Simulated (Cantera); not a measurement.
Cantera with NASA thermochemical tables; ideal gases at 1 bar, condensed phases pure. Values are per mole of reaction as written; species without (g) are pure solids or liquids, kept so even where they would boil at 1 bar. VN, VO: taken at fixed stoichiometry.

Q: Between 700 and 1000 K, where is each reaction favourable under standard conditions?
- VN + VO = 2 V + NO(g)

A: 
- VN + VO = 2 V + NO(g): ΔG° is 608 kJ at 700 K and 554 kJ at 1000 K; it stays positive (K < 1). ΔH° is 730 kJ and ΔS° 176 J/K at 1000 K.
